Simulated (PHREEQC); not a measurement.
1.9 mol of Quartz (SiO2) reacts with 1 kg of water at 25 °C by the database's rate law, with 28 m² per mol, salt factor 1. O2 is buffered at 0.21 atm. The system is closed to CO2. Nothing may precipitate in this run.

Model: ion-association model, phreeqc.dat, run in PHREEQC.

```
time (s)    pH  dissolved Si (mol/kgw)  SI of Quartz
--------  ----  ----------------------  ------------
40000     7.00                 4.32e-8         -3.38
63400     7.00                 6.85e-8         -3.18
100000    7.00                 1.08e-7         -2.99
159000    7.00                 1.72e-7         -2.79
252000    7.00                 2.72e-7         -2.59
400000    7.00                 4.31e-7         -2.39
634000    7.00                 6.83e-7         -2.19
1000000   6.99                 1.07e-6         -1.99
1590000   6.99                 1.70e-6         -1.79
2520000   6.99                 2.69e-6         -1.59
4000000   6.98                 4.23e-6         -1.39
6340000   6.98                 6.63e-6         -1.20
1.00e7    6.97                 1.03e-5         -1.01
1.59e7    6.95                 1.58e-5         -0.82
2.52e7    6.93                 2.40e-5         -0.64
4.00e7    6.91                 3.54e-5         -0.47
```

Complexes and solids missing from the database can't appear.
